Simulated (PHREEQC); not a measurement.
PHREEQC input (ion-association model, phreeqc.dat):

```
SOLUTION_MASTER_SPECIES
  Tma  Tma+  0  Tma  74.145  # tetramethylammonium, taken as a free cation
SOLUTION_SPECIES
  Tma+ = Tma+
    -log_k 0
    -gamma 4.0 0
SOLUTION 1
  temp 25
  units mol/kgw
  pH 7 charge
  F 0.1642
  Tma 0.0042
  Si 7.9e-06
END
```

Output (species under 1e-08 mol/kgw left out):

```
Initial solution 1.

-----------------------------Solution composition------------------------------

	Elements           Molality       Moles

	F                 1.642e-01   1.642e-01
	Si                7.900e-06   7.900e-06
	Tma               4.200e-03   4.200e-03

----------------------------Description of solution----------------------------

                                       pH  =   1.977      Charge balance
                                       pe  =   4.000
    Specific Conductance (µS/cm,  25°C)  = 4284
                        Density (g/cm³)  =   0.99874
                               Volume (L)  =   1.00486
                        Activity of water  =   0.997
                 Ionic strength (mol/kgw)  =   1.596e-02
                       Mass of water (kg)  =   1.000e+00
                 Total alkalinity (eq/kg)  =  -1.600e-01
                       Temperature (°C)  =  25.00
                  Electrical balance (eq)  =   6.072e-18
 Percent error, 100*(Cat-|An|)/(Cat+|An|)  =   0.00
                               Iterations  =  20
                                  Total H  = 1.111724e+02
                                  Total O  = 5.550622e+01

----------------------------Distribution of species----------------------------

                                               Log       Log       Log    mole V
   Species          Molality    Activity  Molality  Activity     Gamma  cm³/mol

   H+              1.175e-02   1.055e-02    -1.930    -1.977    -0.047      0.00
   H2O             5.551e+01   9.970e-01     1.744    -0.001     0.000     18.07
F             1.642e-01
   HF              1.426e-01   1.431e-01    -0.846    -0.844     0.002     12.50
   F-              1.030e-02   9.047e-03    -1.987    -2.043    -0.056     -1.23
   HF2-            5.636e-03   4.968e-03    -2.249    -2.304    -0.055     22.15
   SiF6-2          7.900e-06   4.833e-06    -5.102    -5.316    -0.213     42.93
Si            7.900e-06
   SiF6-2          7.900e-06   4.833e-06    -5.102    -5.316    -0.213     42.93
Tma           4.200e-03
   Tma+            4.200e-03   3.698e-03    -2.377    -2.432    -0.055     (0)

------------------------------Saturation indices-------------------------------

  Phase               SI** log IAP   log K(298 K,   1 atm)

  Chalcedony      -11.78    -15.33   -3.55  SiO2
  H2(g)           -12.00    -15.10   -3.10  H2
  H2O(g)           -1.50     -0.00    1.50  H2O
  O2(g)           -59.28    -62.18   -2.89  O2
  Quartz          -11.35    -15.33   -3.98  SiO2
  SiO2(a)         -12.62    -15.33   -2.71  SiO2

**For a gas, SI = log10(fugacity). Fugacity = pressure * phi / 1 atm.
  For ideal gases, phi = 1.
```

This is a speciation only: nothing precipitates in the calculation. (CH3)4N+ isn't in the database: it is added as a free cation with an ion size of 4 Å. SiF6-2 is the database's only silicon fluoride. Rows of some solids may be left out of the saturation table. The pe isn't typed and stays at its default of 4, so the indices of metals, sulfur and redox gases mean little. The printed conductance leaves out ions that have no diffusion coefficient in the database.
